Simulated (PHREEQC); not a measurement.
Part of a PHREEQC output (ion-association model, phreeqc.dat) (species under 1e-09 mol/kgw left out):

```
Initial solution 1.

-----------------------------Solution composition------------------------------

	Elements           Molality       Moles

	F                 3.980e-01   3.980e-01
	N(-3)             1.200e-01   1.200e-01
	Si                3.000e-03   3.000e-03

----------------------------Description of solution----------------------------

                                       pH  =   2.958      Charge balance
                                       pe  =   4.000
    Specific Conductance (µS/cm,  90°C)  = 28417
                        Density (g/cm³)  =   0.99064
                               Volume (L)  =   1.01962
                        Activity of water  =   0.992
                 Ionic strength (mol/kgw)  =   1.244e-01
                       Mass of water (kg)  =   1.000e+00
                 Total alkalinity (eq/kg)  =  -2.780e-01
                       Temperature (°C)  =  90.00
                           Pressure (atm)  = 500.00
                  Electrical balance (eq)  =  -8.652e-12
 Percent error, 100*(Cat-|An|)/(Cat+|An|)  =  -0.00
                               Iterations  =   9
                                  Total H  = 1.117584e+02
                                  Total O  = 5.550622e+01

----------------------------Distribution of species----------------------------

                                               Log       Log       Log    mole V
   Species          Molality    Activity  Molality  Activity     Gamma  cm³/mol

   H+              1.376e-03   1.102e-03    -2.861    -2.958    -0.096      0.00
   H2O             5.551e+01   9.923e-01     1.744    -0.003     0.000     18.25
F             3.980e-01
   HF              2.150e-01   2.213e-01    -0.668    -0.655     0.012     14.39
   F-              6.576e-02   4.754e-02    -1.182    -1.323    -0.141     -1.39
   HF2-            4.961e-02   3.706e-02    -1.304    -1.431    -0.127     22.56
   SiF6-2          3.000e-03   9.475e-04    -2.523    -3.023    -0.501     42.13
N(-3)         1.200e-01
   NH4+            1.200e-01   8.419e-02    -0.921    -1.075    -0.154     18.62
   NH3             1.601e-06   1.648e-06    -5.795    -5.783     0.012     24.75
Si            3.000e-03
   SiF6-2          3.000e-03   9.475e-04    -2.523    -3.023    -0.501     42.13

------------------------------Saturation indices-------------------------------

  Phase               SI** log IAP   log K(363 K, 500 atm)

  Chalcedony       -7.91    -10.77   -2.86  SiO2
  H2(g)           -14.18    -17.50   -3.32  H2
  H2O(g)           -0.03     -0.00    0.03  H2O
  NH3(g)           -6.33     -5.78    0.55  NH3
  O2(g)           -37.19    -40.54   -3.35  O2
  Quartz           -7.65    -10.77   -3.12  SiO2
  SiO2(a)          -8.40    -10.77   -2.37  SiO2

**For a gas, SI = log10(fugacity). Fugacity = pressure * phi / 1 atm.
  For ideal gases, phi = 1.
```

Q: What share of the F does its main species hold, and what mean charge does dissolved F carry?

A: HF holds 54 % of the F; over all its species the charge per F is -0.30.

No solid was allowed to form. Species that the database lacks are ignored. Under pressure, the constants of complexes without a molar volume in the database are unreliable. At this temperature some constants are extrapolated from 25 °C, and those without enthalpy data are left unchanged. SiF6-2 is the database's only silicon fluoride. Rows of some solids may be left out of the saturation table. The pe isn't typed and stays at its default of 4, so the indices of metals, sulfur and redox gases mean little. The printed conductance leaves out ions that have no diffusion coefficient in the database. Solids whose constants lack an enthalpy keep their 25 °C log K in the table. Solids without a molar volume get a wrong pressure term in the table.
